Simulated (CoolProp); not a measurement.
A simple Rankine cycle with 1-butene: condensing at 292.15 K, boiler at 0.932 MPa, turbine inlet 343.8 K, turbine efficiency 0.8, pump efficiency 0.6, no recuperator. Each further row changes one setting.

Values from CoolProp's reference Helmholtz-energy equation of state, Lemmon 2005. It is a short technical equation, of lower accuracy than the large ones.

| case | thermal efficiency (%) | net work (kJ/kg) | heat in (kJ/kg) | turbine exit temperature (K) | volume ratio over the turbine |
|---|---|---|---|---|---|
| as stated | 9.9 | 42.4 | 427 | 303.2 | 3.81 |
| turbine inlet 363.8 K | 10.0 | 46.6 | 468 | 324.8 | 3.74 |
| condensing temperature 284.15 K | 11.4 | 50.7 | 445 | 296.4 | 4.90 |
| boiler pressure 0.652 MPa | 7.6 | 33.2 | 439 | 315.9 | 2.60 |
| turbine efficiency 0.7 | 8.6 | 36.8 | 427 | 306.6 | 3.86 |
